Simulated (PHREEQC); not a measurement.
Part of a PHREEQC output (ion-association model, wateq4f.dat) (species under 1e-09 mol/kgw left out):

```
Initial solution 1.

-----------------------------Solution composition------------------------------

	Elements           Molality       Moles

	B                 3.300e-02   3.300e-02
	Cl                7.600e-03   7.600e-03
	Zn                3.800e-03   3.800e-03

----------------------------Description of solution----------------------------

                                       pH  =   5.322      Charge balance
                                       pe  =   4.000
                        Activity of water  =   0.999
                 Ionic strength (mol/kgw)  =   1.130e-02
                       Mass of water (kg)  =   1.000e+00
                 Total alkalinity (eq/kg)  =  -4.964e-13
                       Temperature (°C)  =  25.00
                  Electrical balance (eq)  =   6.699e-12
 Percent error, 100*(Cat-|An|)/(Cat+|An|)  =   0.00
                               Iterations  =   6
                                  Total H  = 1.111114e+02
                                  Total O  = 5.560522e+01

----------------------------Distribution of species----------------------------

                                               Log       Log       Log    mole V
   Species          Molality    Activity  Molality  Activity     Gamma  cm³/mol

   H+              5.239e-06   4.764e-06    -5.281    -5.322    -0.041      0.00
   OH-             2.347e-09   2.100e-09    -8.630    -8.678    -0.048     (0)
   H2O             5.551e+01   9.992e-01     1.744    -0.000     0.000     18.07
B             3.300e-02
   H3BO3           3.300e-02   3.308e-02    -1.482    -1.480     0.001     (0)
   H2BO3-          4.482e-06   3.996e-06    -5.349    -5.398    -0.050     (0)
Cl            7.600e-03
   Cl-             7.549e-03   6.757e-03    -2.122    -2.170    -0.048     (0)
   ZnCl+           5.033e-05   4.511e-05    -4.298    -4.346    -0.048     (0)
   ZnCl2           3.183e-07   3.192e-07    -6.497    -6.496     0.001     (0)
   ZnOHCl          1.161e-07   1.164e-07    -6.935    -6.934     0.001     (0)
   ZnCl3-          2.700e-09   2.420e-09    -8.569    -8.616    -0.048     (0)
Zn            3.800e-03
   Zn+2            3.749e-03   2.481e-03    -2.426    -2.605    -0.179     (0)
   ZnCl+           5.033e-05   4.511e-05    -4.298    -4.346    -0.048     (0)
   ZnOH+           6.361e-07   5.705e-07    -6.196    -6.244    -0.047     (0)
   ZnCl2           3.183e-07   3.192e-07    -6.497    -6.496     0.001     (0)
   ZnOHCl          1.161e-07   1.164e-07    -6.935    -6.934     0.001     (0)
   ZnCl3-          2.700e-09   2.420e-09    -8.569    -8.616    -0.048     (0)
   Zn(OH)2         1.370e-09   1.374e-09    -8.863    -8.862     0.001     (0)

------------------------------Saturation indices-------------------------------

  Phase               SI** log IAP   log K(298 K,   1 atm)

  H2(g)           -18.64    -21.79   -3.15  H2
  H2O(g)           -1.51     -0.00    1.51  H2O
  O2(g)           -45.90    -48.79   -2.89  O2
  Zincite(c)       -3.10      8.04   11.14  ZnO
  Zn(OH)2-a        -4.41      8.04   12.45  Zn(OH)2
  Zn(OH)2-b        -3.71      8.04   11.75  Zn(OH)2
  Zn(OH)2-c        -4.16      8.04   12.20  Zn(OH)2
  Zn(OH)2-e        -3.46      8.04   11.50  Zn(OH)2
  Zn(OH)2-g        -3.67      8.04   11.71  Zn(OH)2
  Zn2(OH)3Cl       -6.62      8.58   15.20  Zn2(OH)3Cl
  Zn5(OH)8Cl2     -13.29     25.21   38.50  Zn5(OH)8Cl2
  ZnCl2           -13.98     -6.95    7.03  ZnCl2
  ZnMetal         -36.36    -10.61   25.76  Zn
  ZnO(a)           -3.27      8.04   11.31  ZnO

**For a gas, SI = log10(fugacity). Fugacity = pressure * phi / 1 atm.
  For ideal gases, phi = 1.
```

**Question.** What share of the Zn does its main species hold, and what mean charge does dissolved Zn carry?

**Answer.** Zn+2 holds 99 % of the Zn; over all its species the charge per Zn is 1.99.

This is a speciation only: nothing precipitates in the calculation. Rows of some solids may be left out of the saturation table. The pe isn't typed and stays at its default of 4, so the indices of metals, sulfur and redox gases mean little.
